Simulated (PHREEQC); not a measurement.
## Buffer: an equilibrium model

Make-up at 55 °C: 0.76 mol HF and 0.055 mol Na2HPO4 per kg of water. It is in equilibrium with CO2 at log p = 0 (atm). Otherwise closed; pH follows from the charge balance.

Computed with PHREEQC (ion-association model, phreeqc.dat).

No solid was allowed to form.

Problem. Estimate the pH, activity of water, ionic strength.

Solution. pH 1.97; activity of water 0.985; ionic strength 0.122 mol/kgw.

Problem. In which forms is F present?

Solution. HF 77 %, HF2- 19 %, F- 3.8 % of the F.

Complexes and solids missing from the database can't appear. Constants without temperature data keep their 25 °C values here.
